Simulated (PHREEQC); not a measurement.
# Acid mine or pickling water (model solution)

Synthetic water in mmol/kgw, 25 °C, pH 3.09:

```
constituent  mmol/kgw
-----------  --------
Na                105
K                12.2
Ca               3.44
Mg               16.2
Cl               28.4
S(6)               57
```

Valence states are taken as typed.

All values are PHREEQC results (Pitzer model, pitzer.dat), not measurements.

Give the saturation index SI = log(IAP/K) of Thenardite (Na2SO4), Hexahydrite (MgSO4:6H2O), Kieserite (MgSO4:H2O), Mirabilite (Na2SO4:10H2O), Arcanite (K2SO4), Halite (NaCl), Glauberite (Na2Ca(SO4)2), before anything precipitates. Which could form?

Thenardite -3.87; Hexahydrite -2.82; Kieserite -4.11; Mirabilite -2.94; Arcanite -4.17; Halite -4.40; Glauberite -3.95. All of them are undersaturated. (pH 3.09.)

A positive SI says that a solid can form, not how fast.
